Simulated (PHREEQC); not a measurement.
PHREEQC input (ion-association model, phreeqc.dat):

```
SOLUTION 1
  temp 15
  units mol/kgw
  pH 7 charge
  F 0.68029
  Na 0.00029
  S(6) 1
END
```

Output (species under 1e-12 mol/kgw left out):

```
Initial solution 1.

-----------------------------Solution composition------------------------------

	Elements           Molality       Moles

	F                 6.803e-01   6.803e-01
	Na                2.900e-04   2.900e-04
	S(6)              1.000e+00   1.000e+00

----------------------------Description of solution----------------------------

                                       pH  =   0.094      Charge balance
                                       pe  =   4.000
    Specific Conductance (µS/cm,  15°C)  = 208765
                        Density (g/cm³)  =   1.06139
                               Volume (L)  =   1.04740
                        Activity of water  =   0.953
                 Ionic strength (mol/kgw)  =   1.166e+00
                       Mass of water (kg)  =   1.000e+00
                 Total alkalinity (eq/kg)  =  -2.680e+00
                       Temperature (°C)  =  15.00
                  Electrical balance (eq)  =   5.356e-10
 Percent error, 100*(Cat-|An|)/(Cat+|An|)  =   0.00
                               Iterations  =  10
                                  Total H  = 1.136924e+02
                                  Total O  = 5.950622e+01

----------------------------Distribution of species----------------------------

                                               Log       Log       Log    mole V
   Species          Molality    Activity  Molality  Activity     Gamma  cm³/mol

   H+              1.085e+00   8.049e-01     0.035    -0.094    -0.130      0.00
   H2O             5.551e+01   9.530e-01     1.744    -0.021     0.000     18.03
F             6.803e-01
   HF              6.723e-01   8.793e-01    -0.172    -0.056     0.117     11.97
   HF2-            3.256e-03   2.678e-03    -2.487    -2.572    -0.085     22.39
   F-              1.518e-03   8.687e-04    -2.819    -3.061    -0.242     -0.61
   NaF             7.783e-08   1.018e-07    -7.109    -6.992     0.117      6.83
H(0)          7.775e-12
   H2              3.888e-12   5.085e-12   -11.410   -11.294     0.117     28.62
Na            2.900e-04
   Na+             2.724e-04   2.036e-04    -3.565    -3.691    -0.126     -0.70
   NaSO4-          1.748e-05   1.138e-05    -4.757    -4.944    -0.186     23.65
   NaF             7.783e-08   1.018e-07    -7.109    -6.992     0.117      6.83
S(6)          1.000e+00
   HSO4-           9.194e-01   7.560e-01    -0.036    -0.121    -0.085     40.30
   SO4-2           8.055e-02   1.190e-02    -1.094    -1.924    -0.830     16.50
   NaSO4-          1.748e-05   1.138e-05    -4.757    -4.944    -0.186     23.65

------------------------------Saturation indices-------------------------------

  Phase               SI** log IAP   log K(288 K,   1 atm)

  H2(g)            -8.22    -11.29   -3.07  H2
  H2O(g)           -1.79     -0.02    1.77  H2O
  O2(g)           -70.36    -73.17   -2.81  O2

**For a gas, SI = log10(fugacity). Fugacity = pressure * phi / 1 atm.
  For ideal gases, phi = 1.
```

No solid was allowed to form. Caution: at this ionic strength the ion-association model is outside its range; a Pitzer model would be the better tool where its parameters exist. Rows of some solids may be left out of the saturation table. The pe isn't typed and stays at its default of 4, so the indices of metals, sulfur and redox gases mean little. Solids whose constants lack an enthalpy keep their 25 °C log K in the table.
